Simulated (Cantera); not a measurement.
Feed: 1 mol Cu₂O, 0.39 mol CH₄, 1.4 mol N₂, 15 mol CO, at 0.00660 bar.

Cantera equilibrium calculation (NASA polynomials, part measured and part estimated; ideal gas, pure solids and liquids). Candidate condensed phases: C, C₆H₆, C₇H₈, C₈H₁₈, Cu, CuO, Cu(OH)₂, Cu₂O, H₂O; 139 gas species. Rates play no part.

### Question
Which condensed phases are stable at each of these points (T (°C)): 1350, 1400, 1450, 1500, 1550, 1600, 1650, 1700, 1750, 1800, 1850, 1900, 1950?

### Answer
```json
[
 {"T (°C)": "1350", "condensed phases": "Cu(l)", "Cu condensed (%)": "92.5"},
 {"T (°C)": "1400", "condensed phases": "Cu(l)", "Cu condensed (%)": "84.9"},
 {"T (°C)": "1450", "condensed phases": "Cu(l)", "Cu condensed (%)": "70.6"},
 {"T (°C)": "1500", "condensed phases": "Cu(l)", "Cu condensed (%)": "44.0"},
 {"T (°C)": "1550", "condensed phases": "gas only", "Cu condensed (%)": "0.0"},
 {"T (°C)": "1600", "condensed phases": "gas only", "Cu condensed (%)": "0.0"},
 {"T (°C)": "1650", "condensed phases": "gas only", "Cu condensed (%)": "0.0"},
 {"T (°C)": "1700", "condensed phases": "gas only", "Cu condensed (%)": "0.0"},
 {"T (°C)": "1750", "condensed phases": "gas only", "Cu condensed (%)": "0.0"},
 {"T (°C)": "1800", "condensed phases": "gas only", "Cu condensed (%)": "0.0"},
 {"T (°C)": "1850", "condensed phases": "gas only", "Cu condensed (%)": "0.0"},
 {"T (°C)": "1900", "condensed phases": "gas only", "Cu condensed (%)": "0.0"},
 {"T (°C)": "1950", "condensed phases": "gas only", "Cu condensed (%)": "0.0"}
]
```

From 1350 °C to 1500 °C the condensed part is Cu(l). From 1550 °C to 1950 °C nothing is condensed.
